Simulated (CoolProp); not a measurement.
A single-stage vapour-compression cycle with the fluid: evaporating at 232.15 K (dew point), condensing at 294.15 K (bubble point), superheat 8 K, subcooling 2 K, compressor efficiency 0.85, no pressure losses. The same conditions are run with several fluids, on thermodynamics alone (safety and materials aside).

Values from CoolProp's reference Helmholtz-energy equation of state of each fluid (n-perfluorobutane: Gao 2022; ammonia: Gao 2020; propane: Lemmon 2009; R407C: Lemmon 2003; R22: Kamei 1995; R1123: Akasaka 2020). Blends and air are pseudo-pure fits.

```tsv
fluid	cooling COP	pressure ratio	discharge temperature (K)	refrigerating effect (kJ/kg)	volumetric capacity (kJ/m³)
n-perfluorobutane	1.88	15.5	294.1	50.3	91.9
ammonia	2.39	13.0	459.9	1140	669
propane	2.43	8.07	325.4	290	706
R407C	2.12	13.1	348.2	166	600
R22	2.46	9.32	356.6	170	762
R1123	2.21	7.41	329.9	130	1480
```

The compression ends wet for: n-perfluorobutane.
